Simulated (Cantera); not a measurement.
Cantera with NASA thermochemical tables; ideal gases at 1 bar, condensed phases pure. Values are per mole of reaction as written; species without (g) are pure solids or liquids, kept so even where they would boil at 1 bar. NbO: taken at fixed stoichiometry.

NbO + NO(g) = Nb + NO₂(g)

| T (K) | ΔH° (kJ) | ΔS° (J/K) | ΔG° (kJ) | log10 K |
|---|---|---|---|---|
| 300 | 362.6 | 19.8 | 356.6 | -62.09 |
| 523 | (withheld) | (withheld) | (withheld) | (withheld) |
| 548 | 360.7 | 15.1 | 352.4 | -33.59 |
| 573 | 360.5 | 14.8 | 352.0 | -32.09 |
| 598 | 360.4 | 14.5 | 351.7 | -30.72 |
| 623 | 360.2 | 14.3 | 351.3 | -29.45 |
| 648 | (withheld) | (withheld) | (withheld) | (withheld) |
| 673 | 359.9 | 13.9 | 350.6 | -27.21 |

Question: Some entries are withheld; supply them.

Answer: 
- 523, ΔH° (kJ): 360.8
- 523, ΔS° (J/K): 15.4
- 523, ΔG° (kJ): 352.8
- 523, log10 K: -35.23
- 648, ΔH° (kJ): 360.1
- 648, ΔS° (J/K): 14.1
- 648, ΔG° (kJ): 350.9
- 648, log10 K: -28.29
